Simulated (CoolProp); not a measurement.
1-butene at 293.15 K and 0.0833 MPa is compressed adiabatically to 0.663 MPa with isentropic efficiency 0.8. Each further row changes one setting.

Model: reference Helmholtz-energy equation of state, Lemmon 2005, in CoolProp. It is a short technical equation, of lower accuracy than the large ones.

```tsv
case	work (kJ/kg)	final temperature (K)	final density (kg/m³)
as stated	118	372.5	(withheld)
efficiency 1	(withheld)	360.2	(withheld)
efficiency 0.65	146	(withheld)	(withheld)
```

Question: Fill in the missing entries.

Answer: 
- as stated, final density (kg/m³): 13.2
- efficiency 1, work (kJ/kg): 94.6
- efficiency 1, final density (kg/m³): 13.8
- efficiency 0.65, final temperature (K): 386.5
- efficiency 0.65, final density (kg/m³): 12.6
